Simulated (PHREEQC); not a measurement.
Predominance of As at 25 °C: total As 5e-05 mol/kgw, C(4) 0.0053, in an inert sodium salt; pH is set by adding NaOH or an inert acid, and the ionic strength runs from 0.12 to 0.27 mol/kgw over the map. No CO2 enters from the air. The second axis is pe, inside the stability field of water, with full redox equilibrium; C(-4) is shut off. Only these solids could form: Arsenolite, As_native.  Each point names the form that holds most of the As.

Equilibrium calculation in PHREEQC: ion-association model, wateq4f.dat.

Task: At pe = 3.5, how does the predominant form change with pH (grid from 1 to 13, step 1)?

Result: H3AsO3 (aq) at pH 1 to 4; H2AsO4- at pH 5 to 6; HAsO4-2 at pH 7 to 11; AsO4-3 at pH 12 to 13.

Task: At pe = -11.5, how does the predominant form change with pH (grid from 12 to 13, step 1)?

Result: As_native (solid) at pH 12; H2AsO3- at pH 13.

Phases and species missing from the database can't appear, and slow reactions may keep a real system off this map.
